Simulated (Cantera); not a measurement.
What does this Cantera script print?

```python
import numpy as np
import cantera as ct

gas_names = """

""".split()
cond_names = """
    NiS(b) NiS(a) NiS(L) Ni3S2(I) Ni3S2(II) Ni3S2(L) Ni3S4(s)
""".split()


def load(file, names, dense=False):
    # The tables refer to 1 bar. Condensed volumes are neglected.
    table = {s.name: s for s in ct.Species.list_from_file(file)}
    out = []
    for n in names:
        d = dict(table[n].input_data)
        d["thermo"] = dict(d["thermo"], **{"reference-pressure": 1e5})
        if dense:
            d["equation-of-state"] = {"model": "constant-volume", "density": "1e6 g/cm^3"}
        out.append(ct.Species.from_dict(d))
    return out


species = {s.name: s for s in load("nasa_gas.yaml", gas_names) + load("nasa_condensed.yaml", cond_names)}
# Each term lists the table entries of one substance; the one whose range holds T is used.
reactions = {
    '6 NiS = Ni3S2 + Ni3S4':
        [(-6, ['NiS(b)', 'NiS(a)', 'NiS(L)']), (1, ['Ni3S2(I)', 'Ni3S2(II)', 'Ni3S2(L)']), (1, ['Ni3S4(s)'])],
}


def pick(names, T):
    return next(species[n] for n in names if species[n].thermo.min_temp <= T <= species[n].thermo.max_temp)


results = []
for label, terms in reactions.items():
    print(label)
    print("     T/K   dH/kJ  dS/(J/K)   dG/kJ   log10 K")
    for T in [300, 350, 375, 400, 425, 450, 475, 500, 525, 550, 575, 600]:
        used = [(nu, pick(names, T)) for nu, names in terms]
        dH = sum(nu * s.thermo.h(T) for nu, s in used) / 1e6
        dS = sum(nu * s.thermo.s(T) for nu, s in used) / 1e3
        dG = dH - T * dS / 1e3
        logK = -dG * 1e6 / (ct.gas_constant * T * np.log(10))
        results.append((label, T, dH, dS, dG, logK, [s.name for _, s in used]))
        print(f"{T:8g} {dH:8.1f} {dS:8.1f} {dG:8.1f} {logK:8.2f}")
```

Output:

```
6 NiS = Ni3S2 + Ni3S4
     T/K   dH/kJ  dS/(J/K)   dG/kJ   log10 K
     300      9.8      2.4      9.0    -1.57
     350      9.8      2.5      8.9    -1.33
     375      9.8      2.6      8.8    -1.23
     400      9.9      2.8      8.8    -1.15
     425     10.0      3.1      8.7    -1.07
     450     10.2      3.4      8.6    -1.00
     475     10.3      3.8      8.5    -0.94
     500     10.5      4.2      8.4    -0.88
     525     10.8      4.7      8.3    -0.83
     550     11.1      5.3      8.2    -0.78
     575     11.4      5.9      8.1    -0.73
     600     11.8      6.5      7.9    -0.69
```

Standard-state values (1 bar) from the NASA 1993 polynomials, evaluated with Cantera. Condensed species are held in their standard states even where they would react or evaporate.
